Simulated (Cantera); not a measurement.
Equilibrium for nitride etching: Si3N4 + H2O

A closed system holds: 1 mol Si3N4, 5.9 mol H2O.

These are equilibrium values from Cantera (NASA tables, ideal gas, pure condensed phases), not measurements of a reactor. Candidate condensed phases: H2O, Si, SiO2, Si2N2O, Si3N4; 35 gas species. Mutual solubility and eutectic melting of coexisting phases are not modelled. The tables hold silica as quartz up to 1696 K and as liquid above; real silica turns to tridymite and cristobalite and melts near 1996 K. Gases not in the tables: Si(OH)4. Equilibrium is a limit: real reactors are often held back by kinetics, nucleation or transport.

Stable condensed phases:

```
T in K \ P in Pa
              1    3.6     13     46    170    600   2200   7700  28000 100000
   1925       A      A      B      B      B      B      B      B      B      B
   1875       A      B      B      B      B      B      B      B      B      C
   1825       A      B      B      B      B      B      B      B      B      C
   1775       B      B      B      B      B      B      B      B      C      C
   1725       B      B      B      B      B      B      B      B      C      C
   1675       B      B      B      B      B      B      B      C      C      C
   1625       B      B      B      B      B      B      C      C      C      C
   1575       B      B      B      B      B      B      C      C      C      C
   1525       B      B      B      B      B      C      C      C      C      C
   1475       B      B      B      B      C      C      C      C      C      C
   1425       B      B      B      C      C      C      C      C      C      C
   1375       B      B      B      C      C      C      C      C      C      C
   1325       B      B      C      C      C      C      C      C      C      C
```

A: gas only; B: SiO2; C: SiO2 + Si2N2O.
